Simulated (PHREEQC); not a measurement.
PHREEQC input (ion-association model, phreeqc.dat):

```
SOLUTION 1
  temp 20
  units mol/kgw
  pH 7 charge
  S(6) 0.16
  Cl 0.000378
  Ca 5.9e-05
  Mg 0.00013
END
```

Output (species under 1e-12 mol/kgw left out):

```
Initial solution 1.

-----------------------------Solution composition------------------------------

	Elements           Molality       Moles

	Ca                5.900e-05   5.900e-05
	Cl                3.780e-04   3.780e-04
	Mg                1.300e-04   1.300e-04
	S(6)              1.600e-01   1.600e-01

----------------------------Description of solution----------------------------

                                       pH  =   0.828      Charge balance
                                       pe  =   4.000
    Specific Conductance (µS/cm,  20°C)  = 52540
                        Density (g/cm³)  =   1.00807
                               Volume (L)  =   1.00758
                        Activity of water  =   0.994
                 Ionic strength (mol/kgw)  =   2.136e-01
                       Mass of water (kg)  =   1.000e+00
                 Total alkalinity (eq/kg)  =  -3.200e-01
                       Temperature (°C)  =  20.00
                  Electrical balance (eq)  =  -6.106e-15
 Percent error, 100*(Cat-|An|)/(Cat+|An|)  =  -0.00
                               Iterations  =   9
                                  Total H  = 1.113324e+02
                                  Total O  = 5.614622e+01

----------------------------Distribution of species----------------------------

                                               Log       Log       Log    mole V
   Species          Molality    Activity  Molality  Activity     Gamma  cm³/mol

   H+              1.866e-01   1.486e-01    -0.729    -0.828    -0.099      0.00
   H2O             5.551e+01   9.941e-01     1.744    -0.003     0.000     18.05
Ca            5.900e-05
   Ca+2            3.092e-05   9.850e-06    -4.510    -5.007    -0.497    -17.30
   CaHSO4+         1.579e-05   1.177e-05    -4.802    -4.929    -0.127     (0)
   CaSO4           1.229e-05   1.291e-05    -4.910    -4.889     0.021      7.30
Cl            3.780e-04
   Cl-             3.780e-04   2.693e-04    -3.423    -3.570    -0.147     18.29
Mg            1.300e-04
   Mg+2            8.603e-05   2.933e-05    -4.065    -4.533    -0.467    -20.75
   MgSO4           4.397e-05   4.618e-05    -4.357    -4.336     0.021      5.63
S(6)          1.600e-01
   HSO4-           1.333e-01   9.943e-02    -0.875    -1.002    -0.127     40.28
   SO4-2           2.659e-02   7.657e-03    -1.575    -2.116    -0.541     15.35
   MgSO4           4.397e-05   4.618e-05    -4.357    -4.336     0.021      5.63
   CaHSO4+         1.579e-05   1.177e-05    -4.802    -4.929    -0.127     (0)
   CaSO4           1.229e-05   1.291e-05    -4.910    -4.889     0.021      7.30

------------------------------Saturation indices-------------------------------

  Phase               SI** log IAP   log K(293 K,   1 atm)

  Gypsum           -2.55     -7.13   -4.58  CaSO4:2H2O
  H2(g)            -9.70    -12.78   -3.09  H2
  H2O(g)           -1.64     -0.00    1.63  H2O
  O2(g)           -65.60    -68.46   -2.85  O2

**For a gas, SI = log10(fugacity). Fugacity = pressure * phi / 1 atm.
  For ideal gases, phi = 1.
```

Precipitation was switched off in this run. Complexes and solids missing from the database can't appear. Rows of some solids may be left out of the saturation table. The pe isn't typed and stays at its default of 4, so the indices of metals, sulfur and redox gases mean little.
